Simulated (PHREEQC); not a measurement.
PHREEQC input (ion-association model, wateq4f.dat):

```
SOLUTION 1
  temp 28
  units mol/kgw
  pH 7 charge
  Li 0.00693
  B 0.0018
  C(4) 0.00062
  K 0.00124
END
```

Output (species under 1e-08 mol/kgw left out):

```
Initial solution 1.

-----------------------------Solution composition------------------------------

	Elements           Molality       Moles

	B                 1.800e-03   1.800e-03
	C(4)              6.200e-04   6.200e-04
	K                 1.240e-03   1.240e-03
	Li                6.930e-03   6.930e-03

----------------------------Description of solution----------------------------

                                       pH  =  11.572      Charge balance
                                       pe  =   4.000
                        Activity of water  =   1.000
                 Ionic strength (mol/kgw)  =   8.766e-03
                       Mass of water (kg)  =   1.000e+00
                 Total alkalinity (eq/kg)  =   8.170e-03
                       Total CO2 (mol/kg)  =   6.200e-04
                       Temperature (°C)  =  28.00
                  Electrical balance (eq)  =  -2.429e-17
 Percent error, 100*(Cat-|An|)/(Cat+|An|)  =  -0.00
                               Iterations  =   9
                                  Total H  = 1.110212e+02
                                  Total O  = 5.551864e+01

----------------------------Distribution of species----------------------------

                                               Log       Log       Log    mole V
   Species          Molality    Activity  Molality  Activity     Gamma  cm³/mol

   OH-             5.161e-03   4.671e-03    -2.287    -2.331    -0.043     (0)
   H2O             5.551e+01   9.997e-01     1.744    -0.000     0.000     18.08
B             1.800e-03
   H2BO3-          1.793e-03   1.618e-03    -2.746    -2.791    -0.045     (0)
   H3BO3           7.120e-06   7.135e-06    -5.147    -5.147     0.001     (0)
C(4)          6.200e-04
   CO3-2           5.958e-04   4.079e-04    -3.225    -3.389    -0.165     (0)
   HCO3-           2.417e-05   2.198e-05    -4.617    -4.658    -0.041     (0)
K             1.240e-03
   K+              1.240e-03   1.123e-03    -2.907    -2.950    -0.043     (0)
Li            6.930e-03
   Li+             6.930e-03   6.313e-03    -2.159    -2.200    -0.041     (0)

------------------------------Saturation indices-------------------------------

  Phase               SI** log IAP   log K(301 K,   1 atm)

  CO2(g)           -8.39     -9.89   -1.50  CO2
  H2(g)           -31.14    -34.31   -3.16  H2
  H2O(g)           -1.43     -0.00    1.43  H2O
  O2(g)           -19.89    -22.81   -2.91  O2

**For a gas, SI = log10(fugacity). Fugacity = pressure * phi / 1 atm.
  For ideal gases, phi = 1.
```

No solid was allowed to form. Species that the database lacks are ignored. Rows of some solids may be left out of the saturation table. The pe isn't typed and stays at its default of 4, so the indices of metals, sulfur and redox gases mean little.
